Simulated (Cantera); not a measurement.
Input: 1 mol CHF3, 0.073 mol H2, held at 1698 K and 240 Torr.

These are equilibrium values from Cantera (NASA tables, ideal gas, pure condensed phases), not measurements of a reactor. Candidate condensed phases: C, C6H6, C7H8, C8H18; 95 gas species. Gases not in the tables: C2F6 and larger saturated fluorocarbons. The numbers say what is thermodynamically allowed, not how fast it happens.

Base state: HF 0.712, CF4 0.287, CF2 0.000548, CF3 0.000136, F 6.56e-5, CHF3 1.43e-5 (mole fractions); condensed: C(graphite).

Problem. What changes in the equilibrium state with this change: H2 from 0.073 to 17 mol?

Solution. 
| species | before | after |
|---|---|---|
| H2 | 7.25e-8 | 0.842 |
| HF | 0.712 | 0.158 |
| CH4 | <1e-9 | 0.000250 |
| CF4 | 0.287 | <1e-9 |
| CF2 | 0.000548 | <1e-9 |
| CF3 | 0.000136 | <1e-9 |
| C2H2 (acetylene) | <1e-9 | 6.06e-5 |
| F | 6.56e-5 | 4.27e-9 |
| C(graphite), mol | 0.536 | 0.993 |
